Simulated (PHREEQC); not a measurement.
PHREEQC input (ion-association model, wateq4f.dat):

```
SOLUTION 1
  temp 25
  units mol/kgw
  pH 7 charge
  S(6) 0.021
  Zn 0.053
  Cl 0.06453
END
```

Output:

```
Initial solution 1.

-----------------------------Solution composition------------------------------

	Elements           Molality       Moles

	Cl                6.453e-02   6.453e-02
	S(6)              2.100e-02   2.100e-02
	Zn                5.300e-02   5.300e-02

----------------------------Description of solution----------------------------

                                       pH  =   3.486      Charge balance
                                       pe  =   4.000
                        Activity of water  =   0.998
                 Ionic strength (mol/kgw)  =   1.310e-01
                       Mass of water (kg)  =   1.000e+00
                 Total alkalinity (eq/kg)  =  -5.300e-04
                       Temperature (°C)  =  25.00
                  Electrical balance (eq)  =   5.282e-15
 Percent error, 100*(Cat-|An|)/(Cat+|An|)  =   0.00
                               Iterations  =   9
                                  Total H  = 1.110130e+02
                                  Total O  = 5.559022e+01

----------------------------Distribution of species----------------------------

                                               Log       Log       Log    mole V
   Species          Molality    Activity  Molality  Activity     Gamma  cm³/mol

   H+              4.009e-04   3.265e-04    -3.397    -3.486    -0.089      0.00
   OH-             4.131e-11   3.059e-11   -10.384   -10.514    -0.130     (0)
   H2O             5.551e+01   9.979e-01     1.744    -0.001     0.000     18.07
Cl            6.453e-02
   Cl-             6.192e-02   4.607e-02    -1.208    -1.337    -0.128     (0)
   ZnCl+           2.419e-03   1.814e-03    -2.616    -2.741    -0.125     (0)
   ZnCl2           8.490e-05   8.750e-05    -4.071    -4.058     0.013     (0)
   ZnCl3-          6.034e-06   4.523e-06    -5.219    -5.345    -0.125     (0)
   ZnCl4-2         3.034e-07   1.044e-07    -6.518    -6.981    -0.463     (0)
   ZnOHCl          6.617e-08   6.819e-08    -7.179    -7.166     0.013     (0)
H(0)          1.465e-18
   H2              7.323e-19   7.548e-19   -18.135   -18.122     0.013     (0)
O(0)          0.000e+00
   O2              0.000e+00   0.000e+00   -56.151   -56.137     0.013     (0)
S(6)          2.100e-02
   ZnSO4           1.026e-02   1.058e-02    -1.989    -1.976     0.013     (0)
   SO4-2           9.070e-03   3.085e-03    -2.042    -2.511    -0.468     (0)
   Zn(SO4)2-2      7.685e-04   2.652e-04    -3.114    -3.576    -0.462     (0)
   HSO4-           1.292e-04   9.793e-05    -3.889    -4.009    -0.120     (0)
Zn            5.300e-02
   Zn+2            3.946e-02   1.463e-02    -1.404    -1.835    -0.431     (0)
   ZnSO4           1.026e-02   1.058e-02    -1.989    -1.976     0.013     (0)
   ZnCl+           2.419e-03   1.814e-03    -2.616    -2.741    -0.125     (0)
   Zn(SO4)2-2      7.685e-04   2.652e-04    -3.114    -3.576    -0.462     (0)
   ZnCl2           8.490e-05   8.750e-05    -4.071    -4.058     0.013     (0)
   ZnCl3-          6.034e-06   4.523e-06    -5.219    -5.345    -0.125     (0)
   ZnCl4-2         3.034e-07   1.044e-07    -6.518    -6.981    -0.463     (0)
   ZnOHCl          6.617e-08   6.819e-08    -7.179    -7.166     0.013     (0)
   ZnOH+           6.395e-08   4.901e-08    -7.194    -7.310    -0.116     (0)
   Zn(OH)2         1.669e-12   1.720e-12   -11.778   -11.765     0.013     (0)
   Zn(OH)3-        2.169e-20   1.662e-20   -19.664   -19.779    -0.116     (0)
   Zn(OH)4-2       2.333e-29   8.051e-30   -28.632   -29.094    -0.462     (0)

------------------------------Saturation indices-------------------------------

  Phase               SI** log IAP   log K(298 K,   1 atm)

  Bianchite        -2.59     -4.35   -1.76  ZnSO4:6H2O
  Goslarite        -2.39     -4.35   -1.96  ZnSO4:7H2O
  H2(g)           -14.97    -18.12   -3.15  H2
  H2O(g)           -1.51     -0.00    1.51  H2O
  O2(g)           -53.25    -56.14   -2.89  O2
  Zincite(c)       -6.00      5.14   11.14  ZnO
  Zincosite        -7.36     -4.35    3.01  ZnSO4
  Zn(OH)2-a        -7.31      5.14   12.45  Zn(OH)2
  Zn(OH)2-b        -6.61      5.14   11.75  Zn(OH)2
  Zn(OH)2-c        -7.06      5.14   12.20  Zn(OH)2
  Zn(OH)2-e        -6.36      5.14   11.50  Zn(OH)2
  Zn(OH)2-g        -6.57      5.14   11.71  Zn(OH)2
  Zn2(OH)2SO4      -6.71      0.79    7.50  Zn2(OH)2SO4
  Zn2(OH)3Cl       -9.75      5.45   15.20  Zn2(OH)3Cl
  Zn3O(SO4)2      -22.57     -3.55   19.02  ZnO:2ZnSO4
  Zn4(OH)6SO4     -17.34     11.06   28.40  Zn4(OH)6SO4
  Zn5(OH)8Cl2     -22.47     16.03   38.50  Zn5(OH)8Cl2
  ZnCl2           -11.54     -4.51    7.03  ZnCl2
  ZnMetal         -35.59     -9.83   25.76  Zn
  ZnO(a)           -6.17      5.14   11.31  ZnO
  ZnSO4:H2O        -3.78     -4.35   -0.57  ZnSO4:H2O

**For a gas, SI = log10(fugacity). Fugacity = pressure * phi / 1 atm.
  For ideal gases, phi = 1.
```

No solid was allowed to form. Species that the database lacks are ignored. Rows of some solids may be left out of the saturation table. The pe isn't typed and stays at its default of 4, so the indices of metals, sulfur and redox gases mean little.
